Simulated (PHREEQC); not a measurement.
PHREEQC input (Pitzer model, pitzer.dat):

```
SOLUTION 1
  temp 25
  units mol/kgw
  pH 7 charge
  Na 0.0093
  Cl 0.0213
  K 0.0083
  Li 0.013
END
```

Output (species under 1e-08 mol/kgw left out):

```
Initial solution 1.

-----------------------------Solution composition------------------------------

	Elements           Molality       Moles

	Cl                2.130e-02   2.130e-02
	K                 8.300e-03   8.300e-03
	Li                1.300e-02   1.300e-02
	Na                9.300e-03   9.300e-03

----------------------------Description of solution----------------------------

                                       pH  =  11.888      Charge balance
                                       pe  =   4.000
    Specific Conductance (µS/cm,  25°C)  = 4500
                        Density (g/cm³)  =   0.99818
                               Volume (L)  =   1.00336
                        Activity of water  =   0.999
                 Ionic strength (mol/kgw)  =   3.060e-02
                       Mass of water (kg)  =   1.000e+00
                 Total alkalinity (eq/kg)  =   9.300e-03
                       Temperature (°C)  =  25.00
                  Electrical balance (eq)  =  -1.432e-12
 Percent error, 100*(Cat-|An|)/(Cat+|An|)  =  -0.00
                               Iterations  =   9
                         Gamma iterations  =   3
                      Osmotic coefficient  =   0.95137
                         Density of water  =   0.99704
                                  Total H  = 1.110217e+02
                                  Total O  = 5.551552e+01

----------------------------Distribution of species----------------------------

                                                    MacInnes  MacInnes
                                MacInnes       Log       Log       Log    mole V
   Species          Molality    Activity  Molality  Activity     Gamma  cm³/mol

   OH-             9.300e-03   7.818e-03    -2.032    -2.107    -0.075     -3.94
   H2O             5.551e+01   9.990e-01     1.744    -0.000     0.000     18.07
Cl            2.130e-02
   Cl-             2.130e-02   1.801e-02    -1.672    -1.745    -0.073     18.21
K             8.300e-03
   K+              8.300e-03   7.070e-03    -2.081    -2.151    -0.070      9.13
Li            1.300e-02
   Li+             1.300e-02   1.110e-02    -1.886    -1.955    -0.068     -1.28
Na            9.300e-03
   Na+             9.300e-03   7.933e-03    -2.032    -2.101    -0.069     -1.28

------------------------------Saturation indices-------------------------------

  Phase               SI** log IAP   log K(298 K,   1 atm)

  H2O(g)           -1.50     -0.00    1.50  H2O
  Halite           -5.43     -3.85    1.58  NaCl
  Sylvite          -4.80     -3.90    0.90  KCl

**For a gas, SI = log10(fugacity). Fugacity = pressure * phi / 1 atm.
  For ideal gases, phi = 1.
```

This is a speciation only: nothing precipitates in the calculation. Rows of some solids may be left out of the saturation table. The pe isn't typed and stays at its default of 4, so the indices of metals, sulfur and redox gases mean little.
